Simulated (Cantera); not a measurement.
A Cantera script and what it prints.

```python
import numpy as np
import cantera as ct

gas_names = """
    C CCL CCLF3 CCL2 CCL2F2 CCL3 CCL3F CCL4 CF CF2 CF3 CF4 C2 C2CL2 C2CL4 C2CL6 C2F2 C2F4 C3 C4 C5 CL
    CLF CLF3 CL2 F F2
""".split()
cond_names = """
    C(gr)
""".split()


def load(file, names, dense=False):
    # The tables refer to 1 bar. Condensed volumes are neglected.
    table = {s.name: s for s in ct.Species.list_from_file(file)}
    out = []
    for n in names:
        d = dict(table[n].input_data)
        d["thermo"] = dict(d["thermo"], **{"reference-pressure": 1e5})
        if dense:
            d["equation-of-state"] = {"model": "constant-volume", "density": "1e6 g/cm^3"}
        out.append(ct.Species.from_dict(d))
    return out


gas = ct.Solution(thermo="ideal-gas", species=load("nasa_gas.yaml", gas_names))
cond = {s.name: ct.Solution(thermo="fixed-stoichiometry", species=[s], name=s.name)
        for s in load("nasa_condensed.yaml", cond_names, dense=True)}
atoms = {
    'CCl4': {'C': 1, 'CL': 4},
    'F2': {'F': 2},
}
top_T = {'C(gr)': 4500}  # K; cautious upper limits of use, not melting points


def equilibrate(T, P, feed):
    n = {}
    for name, mol in feed.items():
        for a, k in atoms[name].items():
            n[a] = n.get(a, 0.0) + k * mol
    gas.TPX = T, P, n
    mass = sum(n.values()) * gas.mean_molecular_weight
    gas.equilibrate("TP")
    valid = [c for c in cond.values() if c.min_temp <= T <= top_T.get(c.name, c.max_temp)]
    mix = ct.Mixture([(gas, mass / gas.mean_molecular_weight)] + [(c, 0.0) for c in valid])
    mix.T, mix.P = T, P
    mix.equilibrate("TP", solver="vcs", rtol=1e-11, max_steps=5000)
    return mix


results = []
feed = {'CCl4': 1, 'F2': 0.028}  # mol
P = 7  # Pa
for T in [2198, 2298, 2398, 2498, 2598, 2698, 2798, 2898, 2998, 3098]:
    mix = equilibrate(T, P, feed)
    results.append((T, P, feed, dict(zip(mix.species_names, mix.species_moles))))
    x = sorted(zip(gas.X, gas.species_names), reverse=True)
    print(f"T = {T:g} K  P = {P:g} Pa  gas = {mix.phase_moles(0):.4g} mol")
    print("   x: " + "  ".join(f"{s} {v:.3e}" for v, s in x if v > 1e-06))
    print("   condensed (mol): " + ("  ".join(f"{mix.phase(i).name} {mix.phase_moles(i):.4g}"
          for i in range(1, mix.n_phases) if mix.phase_moles(i) > 1e-12) or "none"))
```

Output:

```
T = 2198 K  P = 7 Pa  gas = 4.056 mol
   x: CL 9.861e-01  F 1.362e-02  CF 1.532e-04  C3 3.314e-05  CL2 3.147e-05  C 2.105e-05  CF2 1.617e-05  C2 2.892e-06
   condensed (mol): C(gr) 0.9988
T = 2298 K  P = 7 Pa  gas = 4.057 mol
   x: CL 9.858e-01  F 1.356e-02  C3 2.302e-04  CF 2.244e-04  C 1.157e-04  C2 2.044e-05  CL2 1.713e-05  CF2 6.786e-06
   condensed (mol): C(gr) 0.9956
T = 2398 K  P = 7 Pa  gas = 4.064 mol
   x: CL 9.842e-01  F 1.346e-02  C3 1.354e-03  C 5.509e-04  CF 3.165e-04  C2 1.224e-04  CL2 9.771e-06  CF2 3.030e-06  C5 2.538e-06  CCL 1.754e-06
   condensed (mol): C(gr) 0.9789
T = 2498 K  P = 7 Pa  gas = 4.096 mol
   x: CL 9.765e-01  F 1.324e-02  C3 6.883e-03  C 2.313e-03  C2 6.340e-04  CF 4.296e-04  C5 2.031e-05  CL2 5.755e-06  C4 4.237e-06  CCL 3.631e-06  CF2 1.415e-06
   condensed (mol): C(gr) 0.8985
T = 2598 K  P = 7 Pa  gas = 4.236 mol
   x: CL 9.443e-01  C3 3.074e-02  F 1.267e-02  C 8.689e-03  C2 2.886e-03  CF 5.524e-04  C5 1.380e-04  C4 2.790e-05  CCL 6.910e-06  CL2 3.348e-06
   condensed (mol): C(gr) 0.5423
T = 2698 K  P = 7 Pa  gas = 4.469 mol
   x: CL 8.951e-01  C3 6.116e-02  C 2.346e-02  F 1.199e-02  C2 7.377e-03  CF 5.445e-04  C5 2.549e-04  C4 6.322e-05  CCL 9.713e-06  CL2 1.938e-06
   condensed (mol): none
T = 2798 K  P = 7 Pa  gas = 4.54 mol
   x: CL 8.811e-01  C3 5.121e-02  C 4.496e-02  F 1.191e-02  C2 1.024e-02  CF 4.278e-04  C5 1.159e-04  C4 4.562e-05  CCL 1.050e-05  CL2 1.248e-06
   condensed (mol): none
T = 2898 K  P = 7 Pa  gas = 4.65 mol
   x: CL 8.601e-01  C 7.818e-02  C3 3.706e-02  C2 1.251e-02  F 1.172e-02  CF 3.210e-04  C5 4.286e-05  C4 2.734e-05  CCL 1.060e-05
   condensed (mol): none
T = 2998 K  P = 7 Pa  gas = 4.792 mol
   x: CL 8.346e-01  C 1.200e-01  C3 2.102e-02  C2 1.264e-02  F 1.146e-02  CF 2.230e-04  C4 1.193e-05  C5 1.091e-05  CCL 9.719e-06
   condensed (mol): none
T = 3098 K  P = 7 Pa  gas = 4.923 mol
   x: CL 8.125e-01  C 1.578e-01  F 1.123e-02  C2 9.902e-03  C3 8.449e-03  CF 1.398e-04  CCL 7.899e-06  C4 3.312e-06  C5 1.610e-06
   condensed (mol): none
```

These are equilibrium values from Cantera (NASA tables, ideal gas, pure condensed phases), not measurements of a reactor. The tables' values for CCl are old estimates; treat these amounts as uncertain.
